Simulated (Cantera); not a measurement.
Input (Python, Cantera):

```python
import numpy as np
import cantera as ct

gas = ct.Solution("gri30.yaml")
gas.TPX = 575, 16000, {'C2H4': 1, 'O2': 2.73, 'N2': 10.3}
flame = ct.FreeFlame(gas, width=0.14)
flame.set_refine_criteria(ratio=3, slope=0.08, curve=0.16)
flame.transport_model = "mixture-averaged"
flame.solve(loglevel=0, auto=True)
z, T = flame.grid, flame.T
thick = (T[-1] - T[0]) / np.gradient(T, z).max()
show = ['C2H4', 'O2', 'O', 'NO2', 'CH2', 'H2O']
print(f"laminar burning velocity  {flame.velocity[0] * 100:.3f} cm/s")
print(f"burnt temperature         {T[-1]:.1f} K")
print(f"thermal thickness         {thick * 1e3:.4f} mm")
print(f"grid points               {len(z)}")
z0 = z[flame.heat_release_rate.argmax()]
print(f"{'z/mm':>9s}{'T/K':>9s}{'u/(m/s)':>9s}" + "".join(f"{s:>11s}" for s in show))
rows = []
for k in (-3, -2, -1.5, -1, -0.5, -0.25, 0, 0.25, 0.5, 1, 2, 4, 8):
    zz = z0 + k * thick
    rows.append([k * thick, np.interp(zz, z, T), np.interp(zz, z, flame.velocity),
                 *(np.interp(zz, z, flame.X[gas.species_index(s)]) for s in show)])
    print(f"{rows[-1][0] * 1e3:9.3f}{rows[-1][1]:9.1f}{rows[-1][2]:9.3f}" + "".join(f"{x:11.3e}" for x in rows[-1][3:]))
```

It prints:

```
laminar burning velocity  290.898 cm/s
burnt temperature         2420.2 K
thermal thickness         1.3421 mm
grid points               166
     z/mm      T/K  u/(m/s)       C2H4         O2          O        NO2        CH2        H2O
   -4.026    575.0    2.909  7.126e-02  1.945e-01  1.544e-12  2.803e-13  1.230e-17  7.448e-07
   -2.684    575.1    2.912  7.122e-02  1.944e-01  2.988e-10  8.990e-12  4.154e-14  1.625e-05
   -2.013    575.9    2.919  7.112e-02  1.941e-01  6.324e-09  9.479e-11  4.739e-12  1.164e-04
   -1.342    585.3    2.978  7.065e-02  1.927e-01  2.052e-07  1.269e-09  1.503e-09  1.064e-03
   -0.671    838.5    4.346  6.019e-02  1.713e-01  2.779e-05  1.004e-08  4.242e-06  1.974e-02
   -0.336   1258.5    6.672  3.714e-02  1.311e-01  3.253e-04  9.020e-09  3.096e-05  4.915e-02
    0.000   1674.1    9.069  1.124e-02  8.515e-02  1.463e-03  4.565e-09  1.087e-04  7.849e-02
    0.336   1913.5   10.474  1.298e-03  5.332e-02  3.999e-03  1.190e-09  9.775e-05  9.615e-02
    0.671   1986.7   10.890  6.367e-05  3.743e-02  7.126e-03  4.971e-10  1.806e-05  1.029e-01
    1.342   2012.8   10.995  6.285e-08  2.702e-02  9.605e-03  5.230e-10  8.059e-08  1.028e-01
    2.684   2032.5   11.053  2.034e-12  2.277e-02  1.006e-02  5.561e-10  1.536e-11  9.877e-02
    5.368   2051.9   11.131  1.085e-17  2.132e-02  9.847e-03  6.595e-10  7.192e-16  9.786e-02
   10.737   2080.2   11.259  2.404e-23  2.057e-02  9.255e-03  9.354e-10  1.175e-16  9.923e-02
```

Computed with Cantera and GRI-Mech 3.0 (53 species, 325 reactions). GRI-Mech 3.0 was tuned for natural gas; its chemistry of ethylene as a main component is partial and can be far from experiment. Burning velocities carry a grid error of a few per cent, more on coarse grids.
